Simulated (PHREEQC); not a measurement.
PHREEQC input (ion-association model, phreeqc.dat):

```
SOLUTION 1
  temp 25
  units mmol/kgw
  pH 7 charge
  C(4) 13
  Na 26
END
USE solution 1
INCREMENTAL_REACTIONS true
KINETICS 1
  Pyrite
    -m0 1
    -parms 0.8 0.67 0.5 -0.11
  -steps 437500 437500 437000 438000 438000 437000 437000 438000 438000 437000 437000 438000 438000 437000 437000 438000
  -cvode true
EQUILIBRIUM_PHASES 1
  Hematite 0 0
  O2(g) -0.68 10
SELECTED_OUTPUT 1
  -reset false
  -pH true
  -pe true
  -ionic_strength true
  -water true
  -kinetic_reactants Pyrite
  -totals C Fe Na S C(-4) C(4) Fe(2) Fe(3) S(-2) S(6)
  -molalities H+ Na+ Fe+2 CO3-2 SO4-2 OH- O2 HCO3- CO2 (CO2)2
    HSO4- S-2 HS- H2S NaOH NaCO3- NaHCO3 NaSO4- FeOH+ Fe(OH)3-
    FeCO3 FeHCO3+ FeSO4 FeHSO4+ Fe(HS)2 Fe(HS)3- Fe+3 FeOH+2 Fe(OH)2+ Fe(OH)3
    Fe(OH)4- Fe(OH)2 Fe2(OH)2+4 Fe3(OH)4+5 FeSO4+ FeHSO4+2 Fe(SO4)2-
  -equilibrium_phases Hematite
  -saturation_indices Pyrite
PRINT
  -reset false
END
```

Selected output (columns that matter, 16 of 16 rows; time (s) added in front):

```
time (s)	pH	mu	C	Fe	Na	S	m_H+	m_Na+	m_SO4-2	m_OH-	Hematite	si_Pyrite	k_Pyrite	dk_Pyrite
437500	7.5488	0.031864	0.013001	3.5107e-15	0.026002	0.0068078	3.2415e-08	0.025446	0.0063849	4.2588e-07	0.0017018	-247.76	0.9966	-0.0034036
875000	6.2253	0.034666	0.013	1.761e-14	0.026001	0.0099289	6.8545e-07	0.025337	0.0093267	2.0341e-08	0.0024821	-242.15	0.99504	-0.0015607
1.312e+06	5.2709	0.036929	0.013	1.4079e-13	0.026	0.012414	6.1895e-06	0.02525	0.011673	2.2698e-09	0.0031036	-238.16	0.99379	-0.001243
1.75e+06	2.9981	0.038829	0.013	1.1149e-09	0.026	0.013938	0.0011626	0.025224	0.012442	1.2158e-11	0.0034845	-229.02	0.99303	-0.00076164
2.188e+06	2.6529	0.040496	0.013	1.1308e-08	0.026	0.015095	0.0025792	0.025218	0.012699	5.5087e-12	0.0037737	-227.63	0.99245	-0.00057844
2.625e+06	2.4741	0.042042	0.013	3.8625e-08	0.026001	0.016179	0.0038994	0.025213	0.012931	3.6606e-12	0.0040447	-226.91	0.99191	-0.00054209
3.062e+06	2.3529	0.043518	0.013001	8.9637e-08	0.026001	0.017224	0.0051636	0.025208	0.013146	2.7763e-12	0.0043057	-226.42	0.99139	-0.00052196
3.5e+06	2.2609	0.044944	0.013001	1.7044e-07	0.026002	0.018242	0.0063902	0.025203	0.01335	2.2525e-12	0.0045601	-226.05	0.99088	-0.00050904
3.938e+06	2.1871	0.046329	0.013001	2.8641e-07	0.026002	0.019239	0.0075851	0.025199	0.013545	1.905e-12	0.0048092	-225.74	0.99038	-0.00049821
4.375e+06	2.1256	0.047677	0.013001	4.4231e-07	0.026003	0.020216	0.0087514	0.025195	0.01373	1.6572e-12	0.0050533	-225.49	0.98989	-0.00048836
4.812e+06	2.0728	0.048997	0.013002	6.4326e-07	0.026003	0.021179	0.0098957	0.025191	0.013909	1.4707e-12	0.0052937	-225.28	0.98941	-0.00048106
5.25e+06	2.0265	0.050294	0.013002	8.946e-07	0.026004	0.022131	0.011023	0.025188	0.014081	1.3247e-12	0.0055315	-225.09	0.98894	-0.00047587
5.688e+06	1.9853	0.051569	0.013002	1.2005e-06	0.026004	0.023072	0.012134	0.025185	0.014249	1.2073e-12	0.0057665	-224.92	0.98847	-0.00047035
6.125e+06	1.9483	0.052821	0.013002	1.5646e-06	0.026005	0.024002	0.013227	0.025182	0.01441	1.111e-12	0.0059986	-224.77	0.988	-0.00046439
6.562e+06	1.9147	0.054055	0.013003	1.9917e-06	0.026005	0.024922	0.014307	0.025179	0.014567	1.0303e-12	0.0062283	-224.63	0.98754	-0.00046
7e+06	1.8839	0.055276	0.013003	2.4875e-06	0.026005	0.025837	0.015376	0.025176	0.01472	9.6148e-13	0.0064566	-224.5	0.98708	-0.00045704
```

Species that the database lacks are ignored.
